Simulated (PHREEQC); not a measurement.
Part of a PHREEQC output (ion-association model, wateq4f.dat) (species under 1e-09 mol/kgw left out):

```
Initial solution 1.

-----------------------------Solution composition------------------------------

	Elements           Molality       Moles

	Cd                2.500e-03   2.500e-03
	Cl                5.000e-03   5.000e-03
	Sr                8.800e-04   8.800e-04

----------------------------Description of solution----------------------------

                                       pH  =   9.995      Charge balance
                                       pe  =   4.000
                        Activity of water  =   1.000
                 Ionic strength (mol/kgw)  =   5.795e-03
                       Mass of water (kg)  =   1.000e+00
                 Total alkalinity (eq/kg)  =   1.760e-03
                       Temperature (°C)  =  20.00
                  Electrical balance (eq)  =   1.205e-11
 Percent error, 100*(Cat-|An|)/(Cat+|An|)  =   0.00
                               Iterations  =   5
                                  Total H  = 1.110142e+02
                                  Total O  = 5.550798e+01

----------------------------Distribution of species----------------------------

                                               Log       Log       Log    mole V
   Species          Molality    Activity  Molality  Activity     Gamma  cm³/mol

   OH-             7.278e-05   6.708e-05    -4.138    -4.173    -0.035     (0)
   H2O             5.551e+01   9.999e-01     1.744    -0.000     0.000     18.05
Cd            2.500e-03
   Cd+2            8.459e-04   6.134e-04    -3.073    -3.212    -0.140     (0)
   CdOHCl          7.746e-04   7.757e-04    -3.111    -3.110     0.001     (0)
   CdOH+           3.747e-04   3.457e-04    -3.426    -3.461    -0.035     (0)
   Cd(OH)2         2.671e-04   2.675e-04    -3.573    -3.573     0.001     (0)
   CdCl+           2.295e-04   2.118e-04    -3.639    -3.674    -0.035     (0)
   CdCl2           3.183e-06   3.187e-06    -5.497    -5.497     0.001     (0)
   Cd2OH+3         2.281e-06   1.107e-06    -5.642    -5.956    -0.314     (0)
   Cd(OH)3-        3.214e-07   2.966e-07    -6.493    -6.528    -0.035     (0)
   CdCl3-          7.424e-09   6.851e-09    -8.129    -8.164    -0.035     (0)
Cl            5.000e-03
   Cl-             3.989e-03   3.678e-03    -2.399    -2.434    -0.035     (0)
   CdOHCl          7.746e-04   7.757e-04    -3.111    -3.110     0.001     (0)
   CdCl+           2.295e-04   2.118e-04    -3.639    -3.674    -0.035     (0)
   CdCl2           3.183e-06   3.187e-06    -5.497    -5.497     0.001     (0)
   CdCl3-          7.424e-09   6.851e-09    -8.129    -8.164    -0.035     (0)
Sr            8.800e-04
   Sr+2            8.796e-04   6.440e-04    -3.056    -3.191    -0.135     (0)
   SrOH+           3.531e-07   3.263e-07    -6.452    -6.486    -0.034     (0)

------------------------------Saturation indices-------------------------------

  Phase               SI** log IAP   log K(293 K,   1 atm)

  Cd(gamma)       -25.03    -11.21   13.82  Cd
  Cd(OH)2           3.13     16.78   13.65  Cd(OH)2
  Cd(OH)2(a)        2.79     16.78   13.99  Cd(OH)2
  CdCl2            -7.46     -8.08   -0.62  CdCl2
  CdCl2:2.5H2O     -6.12     -8.08   -1.96  CdCl2:2.5H2O
  CdCl2:H2O        -6.39     -8.08   -1.69  CdCl2:H2O
  CdMetal         -24.93    -11.21   13.72  Cd
  CdOHCl            0.74      4.35    3.61  CdOHCl
  H2(g)           -27.99    -31.12   -3.13  H2
  H2O(g)           -1.64     -0.00    1.64  H2O
  Monteponite       2.70     16.78   14.08  CdO
  O2(g)           -28.93    -31.79   -2.85  O2

**For a gas, SI = log10(fugacity). Fugacity = pressure * phi / 1 atm.
  For ideal gases, phi = 1.
```

Question: What share of the Cd does its main species hold, and what mean charge does dissolved Cd carry?

Answer: Cd+2 holds 34 % of the Cd; over all its species the charge per Cd is 0.92.

Precipitation was switched off in this run. Examples of supersaturated solids here: Cd(OH)2, CdOHCl. Others may be too. Rows of some solids may be left out of the saturation table. The pe isn't typed and stays at its default of 4, so the indices of metals, sulfur and redox gases mean little.
